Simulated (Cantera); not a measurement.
A closed system holds: 1 mol C2H4, 0.063 mol O2, 0.25 mol N2, held at 2627 °C and 345 Torr.

These are equilibrium values from Cantera (NASA tables, ideal gas, pure condensed phases), not measurements of a reactor. Candidate condensed phases: C, C6H6, C7H8, C8H18, H2O; 136 gas species. Rates play no part.

Base state: H2 0.660, H 0.138, N2 0.0755, CO 0.0493, HCN 0.0374, C2H2 (acetylene) 0.0304, HNC 0.00650, C2H 0.000940 (mole fractions); condensed: C(graphite).

Problem. What changes in the equilibrium state with this change: pressure from 345 Torr to 75.0 Torr?

Solution. 
```tsv
species	before	after
H2	0.660	0.546
H	0.138	0.269
N2	0.0755	0.0707
C2H2 (acetylene)	0.0304	0.0251
HCN	0.0374	0.0329
CO	0.0493	0.0457
CH4	1.75e-5	2.59e-6
C5	3.01e-6	1.38e-5
C3	0.000225	0.00103
C	4.12e-5	0.000189
C2	2.24e-5	0.000103
C(graphite), mol	1.59	1.60
```

Problem. What changes in the equilibrium state with this change: C2H4 replaced by acetone?

Solution. 
```csv
species,before,after
H2,0.660,0.540
CO,0.0493,0.241
H,0.138,0.125
N2,0.0755,0.0390
HCN,0.0374,0.0243
C2H2 (acetylene),0.0304,0.0249
C2N2,4.63e-5,2.39e-5
HNC,0.00650,0.00422
CH4,1.75e-5,1.17e-5
"C(graphite), mol",1.59,1.48
```
The feed counts by its element totals alone.
